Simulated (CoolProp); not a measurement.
A simple Rankine cycle with acetone: condensing at 327.15 K, boiler at 0.678 MPa, turbine inlet 400.2 K, turbine efficiency 0.65, pump efficiency 0.7, no recuperator. Each further row changes one setting.

Computed with CoolProp (reference Helmholtz-energy equation of state, Lemmon 2006). It is a short technical equation, of lower accuracy than the large ones.

| case | thermal efficiency (%) | net work (kJ/kg) | heat in (kJ/kg) | turbine exit temperature (K) | volume ratio over the turbine |
|---|---|---|---|---|---|
| as stated | 10.0 | 58.3 | 584 | 341.3 | 7.01 |
| turbine inlet 420.2 K | 10.1 | 63.3 | 624 | 363.9 | 6.92 |
| condensing temperature 319.15 K | 11.0 | 66.3 | 602 | 334.4 | 9.21 |
| boiler pressure 0.475 MPa | 8.5 | 50.7 | 597 | 354.8 | 4.83 |
| turbine efficiency 0.55 | 8.4 | 49.2 | 584 | 347.2 | 7.15 |
